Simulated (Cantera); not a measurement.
An isothermal, constant-pressure homogeneous reactor starts with C₂H₆ : O₂ : N₂ = 0.0034 : 0.0096 : 1 (molar parts), equivalence ratio 1.2, at 1150 K and 73000 Pa. Integrator tolerance rtol = 1e-08.

Cantera simulation using GRI-Mech 3.0 (53 species, 325 reactions); the numbers are that mechanism's predictions, not measurements.

### Question
What does this change do: pressure from 73000 Pa to 510000 Pa?

### Answer
```csv
quantity,before,after
x(C₂H₆) at 10.0 s,<1e-12 (gas-phase equilibrium <1e-12),6.61e-10 (gas-phase equilibrium <1e-12)
x(O₂) at 10.0 s,3.74e-12 (gas-phase equilibrium <1e-12),4.38e-7 (gas-phase equilibrium <1e-12)
x(H₂O₂) at 10.0 s,<1e-12 (gas-phase equilibrium <1e-12),<1e-12 (gas-phase equilibrium <1e-12)
x(CO₂) at 10.0 s,0.00471 (gas-phase equilibrium 0.00474),0.00333 (gas-phase equilibrium 0.00474)
x(O) at 10.0 s,1.89e-12 (gas-phase equilibrium <1e-12),<1e-12 (gas-phase equilibrium <1e-12)
x(CH₃) at 10.0 s,<1e-12 (gas-phase equilibrium <1e-12),1.18e-9 (gas-phase equilibrium <1e-12)
```
